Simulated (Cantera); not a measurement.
What does this Cantera script print?

```python
import numpy as np
import cantera as ct

gas_names = """
    H Mg NO2 NO
""".split()
cond_names = """
    MgO2H2(s)
""".split()


def load(file, names, dense=False):
    # The tables refer to 1 bar. Condensed volumes are neglected.
    table = {s.name: s for s in ct.Species.list_from_file(file)}
    out = []
    for n in names:
        d = dict(table[n].input_data)
        d["thermo"] = dict(d["thermo"], **{"reference-pressure": 1e5})
        if dense:
            d["equation-of-state"] = {"model": "constant-volume", "density": "1e6 g/cm^3"}
        out.append(ct.Species.from_dict(d))
    return out


species = {s.name: s for s in load("nasa_gas.yaml", gas_names) + load("nasa_condensed.yaml", cond_names)}
# Each term lists the table entries of one substance; the one whose range holds T is used.
reactions = {
    '2 H(g) + Mg(g) + 2 NO2(g) = 2 NO(g) + Mg(OH)2':
        [(-2, ['H']), (-1, ['Mg']), (-2, ['NO2']), (2, ['NO']), (1, ['MgO2H2(s)'])],
}


def pick(names, T):
    return next(species[n] for n in names if species[n].thermo.min_temp <= T <= species[n].thermo.max_temp)


results = []
for label, terms in reactions.items():
    print(label)
    print("     T/K   dH/kJ  dS/(J/K)   dG/kJ   log10 K")
    for T in [498, 548, 598, 648, 698, 748, 798, 848, 898, 948]:
        used = [(nu, pick(names, T)) for nu, names in terms]
        dH = sum(nu * s.thermo.h(T) for nu, s in used) / 1e6
        dS = sum(nu * s.thermo.s(T) for nu, s in used) / 1e3
        dG = dH - T * dS / 1e3
        logK = -dG * 1e6 / (ct.gas_constant * T * np.log(10))
        results.append((label, T, dH, dS, dG, logK, [s.name for _, s in used]))
        print(f"{T:8g} {dH:8.1f} {dS:8.1f} {dG:8.1f} {logK:8.2f}")
```

Output:

```
2 H(g) + Mg(g) + 2 NO2(g) = 2 NO(g) + Mg(OH)2
     T/K   dH/kJ  dS/(J/K)   dG/kJ   log10 K
     498  -1392.2   -370.2  -1207.8   126.68
     548  -1391.6   -369.1  -1189.3   113.36
     598  -1391.0   -368.1  -1170.9   102.28
     648  -1390.4   -367.1  -1152.5    92.90
     698  -1389.8   -366.2  -1134.2    84.88
     748  -1389.2   -365.4  -1115.9    77.93
     798  -1388.6   -364.6  -1097.7    71.85
     848  -1387.9   -363.8  -1079.5    66.49
     898  -1387.2   -363.0  -1061.3    61.73
     948  -1386.5   -362.2  -1043.2    57.48
```

Source: NASA polynomial tables (part measured, part estimated), evaluated in Cantera. Condensed species are held in their standard states even where they would react or evaporate.
